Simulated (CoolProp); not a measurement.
Acetone at 267.83 K and 5.75 MPa is throttled through a valve to 1.76 MPa with no heat exchange. Each further row changes one setting.

Computed with CoolProp (reference Helmholtz-energy equation of state, Lemmon 2006). It is a short technical equation, of lower accuracy than the large ones.

```tsv
case	temperature change (K)	final density (kg/m³)
as stated	+1.5	818
outlet pressure 0.528 MPa	+2.0	816
outlet pressure 2.29 MPa	+1.3	818
```
